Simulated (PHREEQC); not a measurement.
**Hard or scaling water (model solution)**

A solution holds 6.1e-05 mol CaSO4, 0.041 mol Na2SO4 and 4e-06 mol H4SiO4 per kg of water, at 47 °C. Closed to the air; pH follows from the charge balance.

Equilibrium calculation in PHREEQC: Pitzer model, pitzer.dat.

**Question.** Give the saturation index SI = log(IAP/K) of Mirabilite (Na2SO4:10H2O), Gypsum (CaSO4:2H2O), SiO2(a) (SiO2), Glauberite (Na2Ca(SO4)2), Thenardite (Na2SO4), before anything precipitates. Which could form?

**Answer.** Mirabilite -3.91; Gypsum -2.28; SiO2(a) -2.91; Glauberite -5.66; Thenardite -3.94. All of them are undersaturated. (pH 6.93.)

Away from 25 °C the constants follow the database's enthalpies or fits; those with neither stay at their 25 °C values.

A positive SI says that a solid can form, not how fast.
